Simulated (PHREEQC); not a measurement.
Part of a PHREEQC output (ion-association model, wateq4f.dat) (species under 1e-09 mol/kgw left out):

```
Initial solution 1.

-----------------------------Solution composition------------------------------

	Elements           Molality       Moles

	Ni                6.500e-02   6.500e-02
	P                 2.000e-03   2.000e-03
	S(6)              6.569e-02   6.569e-02

----------------------------Description of solution----------------------------

                                       pH  =   3.031      Charge balance
                                       pe  =   4.000
                        Activity of water  =   0.998
                 Ionic strength (mol/kgw)  =   1.456e-01
                       Mass of water (kg)  =   1.000e+00
                 Total alkalinity (eq/kg)  =  -3.380e-03
                       Temperature (°C)  =  42.00
                  Electrical balance (eq)  =  -5.405e-13
 Percent error, 100*(Cat-|An|)/(Cat+|An|)  =  -0.00
                               Iterations  =   8
                                  Total H  = 1.110198e+02
                                  Total O  = 5.577698e+01

----------------------------Distribution of species----------------------------

                                               Log       Log       Log    mole V
   Species          Molality    Activity  Molality  Activity     Gamma  cm³/mol

   H+              1.155e-03   9.302e-04    -2.938    -3.031    -0.094      0.00
   H2O             5.551e+01   9.982e-01     1.744    -0.001     0.000     18.17
Ni            6.500e-02
   Ni+2            3.644e-02   1.181e-02    -1.438    -1.928    -0.489     (0)
   NiSO4           2.851e-02   2.948e-02    -1.545    -1.530     0.015     (0)
   Ni(SO4)2-2      4.742e-05   1.537e-05    -4.324    -4.813    -0.489     (0)
   NiOH+           7.184e-09   5.420e-09    -8.144    -8.266    -0.122     (0)
P             2.000e-03
   H2PO4-          1.782e-03   1.354e-03    -2.749    -2.868    -0.119     (0)
   H3PO4           2.173e-04   2.247e-04    -3.663    -3.648     0.015     (0)
   HPO4-2          3.071e-07   9.892e-08    -6.513    -7.005    -0.492     (0)
S(6)          6.569e-02
   SO4-2           3.508e-02   1.115e-02    -1.455    -1.953    -0.498     (0)
   NiSO4           2.851e-02   2.948e-02    -1.545    -1.530     0.015     (0)
   HSO4-           2.008e-03   1.496e-03    -2.697    -2.825    -0.128     (0)
   Ni(SO4)2-2      4.742e-05   1.537e-05    -4.324    -4.813    -0.489     (0)

------------------------------Saturation indices-------------------------------

  Phase               SI** log IAP   log K(315 K,   1 atm)

  Bunsenite        -7.37      4.13   11.50  NiO
  H2(g)           -14.06    -17.28   -3.22  H2
  H2O(g)           -1.09     -0.00    1.09  H2O
  Morenosite       -1.64     -3.89   -2.24  NiSO4:7H2O
  Ni(OH)2          -7.87      4.13   12.00  Ni(OH)2
  Ni3(PO4)2        -6.84    -38.14  -31.30  Ni3(PO4)2
  Ni4(OH)6SO4     -23.48      8.52   32.00  Ni4(OH)6SO4
  O2(g)           -49.63    -52.63   -2.99  O2
  Retgersite       -1.89     -3.89   -2.00  NiSO4:6H2O

**For a gas, SI = log10(fugacity). Fugacity = pressure * phi / 1 atm.
  For ideal gases, phi = 1.
```

Q: What share of the S does its main species hold, and what mean charge does dissolved S carry?

A: SO4-2 holds 53 % of the S; over all its species the charge per S is -1.10.

No solid was allowed to form. Complexes and solids missing from the database can't appear. H3PO4, which wateq4f.dat lacks, is added to it with the constant of phreeqc.dat. At this temperature some constants are extrapolated from 25 °C, and those without enthalpy data are left unchanged. The database has no phosphate complexes of Ni. Rows of some solids may be left out of the saturation table. The pe isn't typed and stays at its default of 4, so the indices of metals, sulfur and redox gases mean little. Solids whose constants lack an enthalpy keep their 25 °C log K in the table.
